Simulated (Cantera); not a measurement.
What does this Cantera script print?

```python
import numpy as np
import cantera as ct

gas = ct.Solution("gri30.yaml")
gas.TPX = 1348, 101325, {'C2H6': 0.014, 'O2': 0.038, 'N2': 1, 'H2': 0.0072}
reactor = ct.IdealGasConstPressureReactor(gas, energy="off", clone=False)
net = ct.ReactorNet([reactor])
net.rtol, net.atol = 1e-08, 1e-18
show = ['C2H6', 'O2', 'CH3', 'HCN', 'NO', 'C2H4']
times = np.geomspace(0.0006, 200, 14)

steps = ct.SolutionArray(gas, extra=["t"])
rows = []
print(f"{'t/s':>10s}{'T/K':>9s}{'P/Pa':>11s}" + "".join(f"{s:>11s}" for s in show))
for t in times:
    while net.time < t:
        t_next = net.step()
        steps.append(gas.state, t=t_next)
    rows.append([np.interp(t, steps.t, y) for y in (steps.T, steps.P, *steps(*show).X.T)])
    print(f"{t:10.3e}{rows[-1][0]:9.1f}{rows[-1][1]:11.4g}" + "".join(f"{x:11.3e}" for x in rows[-1][2:]))
rate = np.gradient(steps.T, steps.t)
print("integrator steps:", len(steps.t))
if steps.T.max() > steps.T[0] + 200:
    print(f"time of steepest temperature rise: {steps.t[rate.argmax()]:.4e} s")
gas.TPX = 1348, 101325, {'C2H6': 0.014, 'O2': 0.038, 'N2': 1, 'H2': 0.0072}
gas.equilibrate("TP")
print(f"equilibrium (TP): T = {gas.T:.1f} K  " + "  ".join(f"{s} {gas[s].X[0]:.3e}" for s in show))
```

It prints:

```
       t/s      T/K       P/Pa       C2H6         O2        CH3        HCN         NO       C2H4
 6.000e-04   1348.0  1.013e+05  8.165e-04  2.399e-02  3.136e-04  2.420e-08  9.776e-09  5.129e-03
 1.596e-03   1348.0  1.013e+05  2.072e-14  4.099e-04  1.165e-08  5.691e-07  1.487e-06  1.830e-12
 4.244e-03   1348.0  1.013e+05  5.510e-20  4.018e-06  3.446e-12  3.403e-07  2.045e-06  3.769e-17
 1.129e-02   1348.0  1.013e+05  2.188e-20  3.359e-07  1.732e-12  3.168e-07  2.064e-06  1.489e-17
 3.003e-02   1348.0  1.013e+05  1.484e-20  3.957e-08  8.589e-13  3.067e-07  2.037e-06  1.255e-17
 7.986e-02   1348.0  1.013e+05  1.045e-20  5.078e-09  4.095e-13  2.999e-07  1.941e-06  1.207e-17
 2.124e-01   1348.0  1.013e+05  7.466e-21  6.597e-10  1.780e-13  2.944e-07  1.698e-06  1.175e-17
 5.649e-01   1348.0  1.013e+05  5.570e-21  8.868e-11  7.200e-14  2.895e-07  1.280e-06  1.130e-17
 1.503e+00   1348.0  1.013e+05  4.169e-21  1.344e-11  2.952e-14  2.848e-07  8.213e-07  1.073e-17
 3.997e+00   1348.0  1.013e+05  2.904e-21  2.426e-12  1.299e-14  2.798e-07  4.496e-07  1.008e-17
 1.063e+01   1348.0  1.013e+05  1.863e-21  5.675e-13  6.481e-15  2.740e-07  1.986e-07  9.316e-18
 2.827e+01   1348.0  1.013e+05  1.244e-21  2.302e-13  4.251e-15  2.656e-07  5.625e-08  8.269e-18
 7.520e+01   1348.0  1.013e+05  8.908e-22  1.780e-13  3.896e-15  2.493e-07  8.603e-09  6.472e-18
 2.000e+02   1348.0  1.013e+05  4.836e-22  1.755e-13  4.262e-15  2.126e-07  5.802e-09  3.490e-18
integrator steps: 3183
equilibrium (TP): T = 1348.0 K  C2H6 2.190e-22  O2 1.754e-13  CH3 1.628e-14  HCN 1.869e-09  NO 5.336e-10  C2H4 4.705e-19
```

Computed with Cantera and GRI-Mech 3.0 (53 species, 325 reactions). The temperature is held fixed by assumption; the heat of reaction is taken as removed at once.
